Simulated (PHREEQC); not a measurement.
Part of a PHREEQC output (ion-association model, wateq4f.dat) (species under 1e-09 mol/kgw left out):

```
Initial solution 1.

-----------------------------Solution composition------------------------------

	Elements           Molality       Moles

	F                 4.900e-02   4.900e-02
	P                 2.500e-01   2.500e-01
	S(6)              2.300e-02   2.300e-02
	Zn                2.300e-02   2.300e-02

----------------------------Description of solution----------------------------

                                       pH  =   1.466      Charge balance
                                       pe  =   4.000
                        Activity of water  =   0.994
                 Ionic strength (mol/kgw)  =   1.039e-01
                       Mass of water (kg)  =   1.000e+00
                 Total alkalinity (eq/kg)  =  -2.990e-01
                       Temperature (°C)  =  25.00
                  Electrical balance (eq)  =  -7.236e-12
 Percent error, 100*(Cat-|An|)/(Cat+|An|)  =  -0.00
                               Iterations  =  10
                                  Total H  = 1.118114e+02
                                  Total O  = 5.659822e+01

----------------------------Distribution of species----------------------------

                                               Log       Log       Log    mole V
   Species          Molality    Activity  Molality  Activity     Gamma  cm³/mol

   H+              4.154e-02   3.422e-02    -1.382    -1.466    -0.084      0.00
   H2O             5.551e+01   9.936e-01     1.744    -0.003     0.000     18.07
F             4.900e-02
   HF              3.930e-02   4.025e-02    -1.406    -1.395     0.010     (0)
   H2F2            4.122e-03   4.222e-03    -2.385    -2.374     0.010     (0)
   F-              1.034e-03   7.844e-04    -2.986    -3.105    -0.120     (0)
   HF2-            1.597e-04   1.211e-04    -3.797    -3.917    -0.120     (0)
   ZnF+            1.033e-04   8.047e-05    -3.986    -4.094    -0.108     (0)
P             2.500e-01
   H3PO4           1.986e-01   2.034e-01    -0.702    -0.692     0.010     (0)
   H2PO4-          5.138e-02   4.038e-02    -1.289    -1.394    -0.105     (0)
   HPO4-2          1.972e-07   7.328e-08    -6.705    -7.135    -0.430     (0)
S(6)          2.300e-02
   HSO4-           1.114e-02   8.622e-03    -1.953    -2.064    -0.111     (0)
   SO4-2           7.044e-03   2.592e-03    -2.152    -2.586    -0.434     (0)
   ZnSO4           4.309e-03   4.413e-03    -2.366    -2.355     0.010     (0)
   Zn(SO4)2-2      2.524e-04   9.298e-05    -3.598    -4.032    -0.434     (0)
Zn            2.300e-02
   Zn+2            1.834e-02   7.263e-03    -1.737    -2.139    -0.402     (0)
   ZnSO4           4.309e-03   4.413e-03    -2.366    -2.355     0.010     (0)
   Zn(SO4)2-2      2.524e-04   9.298e-05    -3.598    -4.032    -0.434     (0)
   ZnF+            1.033e-04   8.047e-05    -3.986    -4.094    -0.108     (0)

------------------------------Saturation indices-------------------------------

  Phase               SI** log IAP   log K(298 K,   1 atm)

  Bianchite        -2.98     -4.74   -1.76  ZnSO4:6H2O
  Goslarite        -2.78     -4.74   -1.96  ZnSO4:7H2O
  H2(g)           -10.93    -14.08   -3.15  H2
  H2O(g)           -1.51     -0.00    1.51  H2O
  O2(g)           -61.33    -64.22   -2.89  O2
  Zincite(c)      -10.35      0.79   11.14  ZnO
  Zincosite        -7.74     -4.73    3.01  ZnSO4
  Zn(OH)2-a       -11.66      0.79   12.45  Zn(OH)2
  Zn(OH)2-b       -10.96      0.79   11.75  Zn(OH)2
  Zn(OH)2-c       -11.41      0.79   12.20  Zn(OH)2
  Zn(OH)2-e       -10.71      0.79   11.50  Zn(OH)2
  Zn(OH)2-g       -10.92      0.79   11.71  Zn(OH)2
  Zn2(OH)2SO4     -11.44     -3.94    7.50  Zn2(OH)2SO4
  Zn3(PO4)2:4w    -10.42    -42.46  -32.04  Zn3(PO4)2:4H2O
  Zn3O(SO4)2      -27.68     -8.66   19.02  ZnO:2ZnSO4
  Zn4(OH)6SO4     -30.76     -2.36   28.40  Zn4(OH)6SO4
  ZnF2             -6.83     -8.35   -1.52  ZnF2
  ZnMetal         -35.90    -10.14   25.76  Zn
  ZnO(a)          -10.52      0.79   11.31  ZnO
  ZnSO4:H2O        -4.16     -4.73   -0.57  ZnSO4:H2O

**For a gas, SI = log10(fugacity). Fugacity = pressure * phi / 1 atm.
  For ideal gases, phi = 1.
```

Question: What share of the P does its main species hold, and what mean charge does dissolved P carry?

Answer: H3PO4 holds 79 % of the P; over all its species the charge per P is -0.21.

Precipitation was switched off in this run. wateq4f.dat counts part of the HF as a dimer, H2F2, which phreeqc.dat doesn't know; its constant is uncertain. H3PO4, which wateq4f.dat lacks, is added to it with the constant of phreeqc.dat. The database has no phosphate complexes of Zn. Rows of some solids may be left out of the saturation table. The pe isn't typed and stays at its default of 4, so the indices of metals, sulfur and redox gases mean little.
